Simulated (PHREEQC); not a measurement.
0.34 g of hydrous ferric oxide (600 m²/g; 0.2 weak and 0.005 strong sites per Fe, Dzombak-Morel constants, diffuse double layer) in 1 kg of water with 0.05 mol/kgw of an inert sodium salt and 0.00065 mol NiCl2 and 0.00022 mol MgCl2, at 25 °C; the pH is set by adding NaOH or the inert anion's acid. O2 is buffered at 0.21 atm. CO2 from the air is kept out. Precipitation was switched off in this run.

Model: ion-association model, wateq4f.dat, run in PHREEQC.

### Question
Predict Ni sorbed (%), Mg sorbed (%), surface charge σ (C/m²) at pH = 4, 7.5, 10.5.

### Answer
```json
[
 {"pH": "4", "Ni sorbed (%)": "0.0", "Mg sorbed (%)": "0.0", "surface charge σ (C/m²)": "0.296"},
 {"pH": "7.5", "Ni sorbed (%)": "44.5", "Mg sorbed (%)": "0.6", "surface charge σ (C/m²)": "0.053"},
 {"pH": "10.5", "Ni sorbed (%)": "50.9", "Mg sorbed (%)": "33.5", "surface charge σ (C/m²)": "0.014"}
]
```

Along this series the solution becomes supersaturated in solids that the run did not let form, among them Brucite, Ni(OH)2. The oxide is taken as insoluble; below pH 4 it would dissolve.
